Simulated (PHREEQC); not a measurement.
# Hard or scaling water with metal-bearing waste water

Solution A (0.0025 mol/kgw CaCl2, 5.9e-05 mol/kgw NaF and 5.1e-07 mol/kgw H4SiO4) is mixed with solution B (0.033 mol/kgw FeCl3, 0.00026 mol/kgw NiCl2, 0.011 mol/kgw H2SO4 and 3.7e-05 mol/kgw Na2SO4) at 25 °C; shares are by mass of water, 1 kg in all. Oxygen alone is held at its pressure in air (log pO2 = -0.68). No CO2 enters from the air. Nothing may precipitate in this run.

Equilibrium calculation in PHREEQC: ion-association model, wateq4f.dat.

```json
[
 {"share of solution B": "0", "pH": "7.00", "Ca+2 (mol/kgw)": "0.00250", "F- (mol/kgw)": "5.81e-5", "Ni+2 (mol/kgw)": "0"},
 {"share of solution B": "0.1", "pH": "2.49", "Ca+2 (mol/kgw)": "0.00221", "F- (mol/kgw)": "7.02e-8", "Ni+2 (mol/kgw)": "2.50e-5"},
 {"share of solution B": "0.2", "pH": "2.27", "Ca+2 (mol/kgw)": "0.00196", "F- (mol/kgw)": "2.96e-8", "Ni+2 (mol/kgw)": "4.96e-5"},
 {"share of solution B": "0.3", "pH": "2.13", "Ca+2 (mol/kgw)": "0.00171", "F- (mol/kgw)": "1.78e-8", "Ni+2 (mol/kgw)": "7.37e-5"},
 {"share of solution B": "0.4", "pH": "2.03", "Ca+2 (mol/kgw)": "0.00147", "F- (mol/kgw)": "1.20e-8", "Ni+2 (mol/kgw)": "9.76e-5"},
 {"share of solution B": "0.5", "pH": "1.96", "Ca+2 (mol/kgw)": "0.00122", "F- (mol/kgw)": "8.39e-9", "Ni+2 (mol/kgw)": "0.000121"},
 {"share of solution B": "0.6", "pH": "1.90", "Ca+2 (mol/kgw)": "0.000976", "F- (mol/kgw)": "5.88e-9", "Ni+2 (mol/kgw)": "0.000144"},
 {"share of solution B": "0.7", "pH": "1.85", "Ca+2 (mol/kgw)": "0.000732", "F- (mol/kgw)": "3.97e-9", "Ni+2 (mol/kgw)": "0.000167"},
 {"share of solution B": "0.8", "pH": "1.80", "Ca+2 (mol/kgw)": "0.000487", "F- (mol/kgw)": "2.42e-9", "Ni+2 (mol/kgw)": "0.000190"},
 {"share of solution B": "0.9", "pH": "1.76", "Ca+2 (mol/kgw)": "0.000243", "F- (mol/kgw)": "1.13e-9", "Ni+2 (mol/kgw)": "0.000213"},
 {"share of solution B": "1", "pH": "1.73", "Ca+2 (mol/kgw)": "0", "F- (mol/kgw)": "0", "Ni+2 (mol/kgw)": "0.000235"}
]
```

Species that the database lacks are ignored. SiF6-2 is the database's only silicon fluoride. Fluoro complexes past AlF4- and FeF3 are missing from the database.
